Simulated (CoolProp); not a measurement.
The fluid at 298.15 K and 0.997 MPa is throttled through a valve to 0.0585 MPa with no heat exchange. The same conditions are run with several fluids, on thermodynamics alone (safety and materials aside).

Values from CoolProp's reference Helmholtz-energy equation of state of each fluid (R152A: Outcalt 1996; R124: de Vries 1995; isopentane: Lemmon 2006; R227EA: Lemmon 2016; R365MFC: Lemmon 2016).

Q: Rank R152A, R124, isopentane, R227EA, R365MFC by temperature change (K), highest first.

A: R365MFC (+0.3), isopentane (-12.2), R124 (-49.3), R227EA (-53.3), R152A (-60.8)

| fluid | final phase | final density (kg/m³) |
|---|---|---|
| R152A | two-phase, vapour fraction 0.302 | 6.65 |
| R124 | two-phase, vapour fraction 0.313 | 12.6 |
| isopentane | two-phase, vapour fraction 0.079 | 22.4 |
| R227EA | two-phase, vapour fraction 0.435 | 11.6 |
| R365MFC | liquid | 1260 |
